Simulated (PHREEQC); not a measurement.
A solution holds 0.086 mol NiSO4, 0.0094 mol NiCl2, 0.00044 mol NaH2PO4 and 0.27 mol NaCl per kg of water, at 25 °C. It is in equilibrium with CO2 at log p = -3.4 (atm). Otherwise closed; pH follows from the charge balance.

Computed with PHREEQC (ion-association model, wateq4f.dat).

| Quantity | Result |
|---|---|
| pH | 5.16 |
| ionic strength | 0.479 mol/kgw |
| activity of water | 0.988 |

```tsv
species	molality	activity	log γ
Cl-	0.271	0.175	-0.189
Na+	0.258	0.183	-0.149
Ni+2	0.0551	0.0158	-0.541
SO4-2	0.0463	0.00968	-0.680
NiSO4	0.0268	0.0299	0.048
NaSO4-	0.0128	0.00887	-0.158
NiCl+	0.00953	0.00698	-0.135
NiCl2	0.00398	0.00444	0.048
H2PO4-	0.000426	0.000296	-0.158
Ni(SO4)2-2	5.41e-5	1.55e-5	-0.541
```

This is a speciation only: nothing precipitates in the calculation. Saturation is exceeded, for instance for Ni3(PO4)2; the values hold only as long as no solid forms. H3PO4, which wateq4f.dat lacks, is added to it with the constant of phreeqc.dat. The database has no phosphate complexes of Ni.
